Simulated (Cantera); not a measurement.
# Premixed flame

A freely propagating, adiabatic, planar premixed flame of C₂H₆ : O₂ : N₂ = 1 : 2.69 : 10.1 (molar parts), equivalence ratio 1.3, unburnt at 550 K and 4.93 atm; multicomponent transport, grid criteria slope 0.08 and curve 0.16, no radiation.

Detailed kinetics in Cantera: GRI-Mech 3.0 (53 species, 325 reactions). Burning velocities carry a grid error of a few per cent, more on coarse grids.

| z (mm) | T (K) | u (m/s) | x C₂H₆ | x O₂ | x CH₂ | x C₂H₄ | x HO₂ | x H₂O₂ |
|---|---|---|---|---|---|---|---|---|
| -0.269 | 550 | 0.685 | 0.0724 | 0.195 | <1e-8 | 7.68e-7 | 1.90e-7 | 1.94e-7 |
| -0.179 | 554 | 0.693 | 0.0720 | 0.193 | <1e-8 | 1.31e-5 | 2.35e-6 | 2.41e-6 |
| -0.135 | 568 | 0.714 | 0.0715 | 0.191 | <1e-8 | 7.77e-5 | 1.12e-5 | 1.11e-5 |
| -0.0897 | 664 | 0.845 | 0.0685 | 0.181 | <1e-8 | 0.000775 | 8.62e-5 | 7.10e-5 |
| -0.0449 | 1112 | 1.47 | 0.0454 | 0.133 | 2.10e-8 | 0.00623 | 0.000524 | 0.000255 |
| -0.0224 | 1523 | 2.06 | 0.0173 | 0.0870 | 4.50e-6 | 0.00951 | 0.000388 | 7.21e-5 |
| 0 | 1902 | 2.62 | 0.000987 | 0.0404 | 6.78e-5 | 0.00368 | 0.000109 | 3.66e-6 |
| 0.0224 | 2094 | 2.89 | 5.41e-6 | 0.0146 | 6.11e-5 | 0.000226 | 2.00e-5 | 8.47e-7 |
| 0.0449 | 2159 | 2.98 | 5.97e-8 | 0.00523 | 1.60e-5 | 6.46e-6 | 5.94e-6 | 3.52e-7 |
| 0.0897 | 2201 | 3.02 | <1e-8 | 0.00122 | 6.04e-7 | 1.02e-8 | 1.65e-6 | 1.77e-7 |
| 0.179 | 2234 | 3.06 | <1e-8 | 0.000442 | <1e-8 | <1e-8 | 6.77e-7 | 1.04e-7 |
| 0.359 | 2260 | 3.09 | <1e-8 | 0.000180 | <1e-8 | <1e-8 | 2.47e-7 | 5.26e-8 |
| 0.718 | 2276 | 3.11 | <1e-8 | 6.43e-5 | <1e-8 | <1e-8 | 7.07e-8 | 2.19e-8 |
x: mole fraction of selected species; z is measured from the peak of heat release.

```
Item                         Result
------------------------  ---------
laminar burning velocity  68.3 cm/s
thermal thickness         0.0897 mm
peak x(CH₂)                 8.31e-5
peak x(C₂H₄)                0.00952
peak x(HO₂)                0.000538
peak x(H₂O₂)               0.000255
```
